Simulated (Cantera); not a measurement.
A freely propagating, adiabatic, planar premixed flame of C2H6 : O2 : N2 = 1 : 1.8 : 8.77 (molar parts), equivalence ratio 1.9, unburnt at 650 K and 1.00 bar; mixture-averaged transport, grid criteria slope 0.08 and curve 0.16, no radiation.

Model: GRI-Mech 3.0 (53 species, 325 reactions), integrated in Cantera. Burning velocities carry a grid error of a few per cent, more on coarse grids.

### Question
Predict: laminar burning velocity; thermal thickness; peak x(CH4); peak x(CH2O); peak x(H2O2); peak x(O).

### Answer
| Item | Result |
|---|---|
| laminar burning velocity | 28.7 cm/s |
| thermal thickness | 1.09 mm |
| peak x(CH4) | 0.0110 |
| peak x(CH2O) | 0.00182 |
| peak x(H2O2) | 0.000266 |
| peak x(O) | 1.69e-5 |
